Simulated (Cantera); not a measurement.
## Stirred combustor or abatement burner

A perfectly stirred reactor is fed with 10.6 % C2H4, 18.7 % O2, 70.6 % N2, at 750 Torr; it is adiabatic with a 675 K inlet, and is followed from long to short residence time, starting on the burning branch (τ in s: 0.042, 0.018, 0.0079, 0.0034, 0.0015, 0.00065, 0.00028, 0.00012, 5.3e-05, 2.3e-05, 9.9e-06, 4.3e-06).

Model: GRI-Mech 3.0 (53 species, 325 reactions), integrated in Cantera. GRI-Mech 3.0 was tuned for natural gas; its chemistry of ethylene as a main component is partial and can be far from experiment.

| τ (s) | T (K) | x C2H4 | x O2 | x NO | x CH3 | x CH2CO | x O | x H2O2 |
|---|---|---|---|---|---|---|---|---|
| 0.042 | 2312 | 2.93e-6 | 6.78e-5 | 0.000342 | 1.22e-5 | 9.34e-7 | 4.80e-5 | 4.09e-9 |
| 0.018 | 2303 | 5.80e-6 | 0.000119 | 0.000383 | 2.00e-5 | 1.66e-6 | 7.00e-5 | 5.81e-9 |
| 0.0079 | 2293 | 1.13e-5 | 0.000209 | 0.000404 | 3.20e-5 | 2.87e-6 | 0.000101 | 8.17e-9 |
| 0.0034 | 2282 | 2.31e-5 | 0.000381 | 0.000411 | 5.34e-5 | 5.23e-6 | 0.000139 | 1.15e-8 |
| 0.0015 | 2270 | 4.80e-5 | 0.000712 | 0.000402 | 9.25e-5 | 9.93e-6 | 0.000178 | 1.63e-8 |
| 0.00065 | 2257 | 0.000106 | 0.00141 | 0.000374 | 0.000167 | 2.03e-5 | 0.000221 | 2.51e-8 |
| 0.00028 | 2235 | 0.000245 | 0.00292 | 0.000316 | 0.000299 | 4.32e-5 | 0.000280 | 4.48e-8 |
| 0.00012 | 2193 | 0.000600 | 0.00625 | 0.000223 | 0.000514 | 9.74e-5 | 0.000375 | 9.59e-8 |
| 5.3e-5 | 2103 | 0.00164 | 0.0140 | 0.000111 | 0.000859 | 0.000256 | 0.000509 | 2.52e-7 |
| 2.3e-5 | 675 | 0.106 | 0.187 | <1e-12 | <1e-12 | <1e-12 | <1e-12 | <1e-12 |
| 9.9e-6 | 675 | 0.106 | 0.187 | <1e-12 | <1e-12 | <1e-12 | <1e-12 | <1e-12 |
| 4.3e-6 | 675 | 0.106 | 0.187 | <1e-12 | <1e-12 | <1e-12 | <1e-12 | <1e-12 |
x: mole fraction; the columns are a selection and need not sum to one.
